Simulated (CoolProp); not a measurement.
The fluid at 426.18 K and 0.885 MPa is throttled through a valve to 0.186 MPa with no heat exchange. The same conditions are run with several fluids, on thermodynamics alone (safety and materials aside).

The numbers come from the reference Helmholtz-energy equation of state of each fluid (R1123: Akasaka 2020; R1233zd(E): Akasaka 2022; n-perfluoropentane: Gao 2022; propyne: Polt 1992; R11: Jacobsen 1992) in CoolProp. The equations of Platzer and Polt are older, rougher fits.

Q: Rank R1123, R1233zd(E), n-perfluoropentane, propyne, R11 by temperature change (K), highest first.

A: R1123 (-3.7), propyne (-5.6), n-perfluoropentane (-6.0), R1233zd(E) (-8.3), R11 (-10.3)

| fluid | final density (kg/m³) |
|---|---|
| R1123 | 4.37 |
| R1233zd(E) | 7.14 |
| n-perfluoropentane | 15.8 |
| propyne | 2.15 |
| R11 | 7.55 |
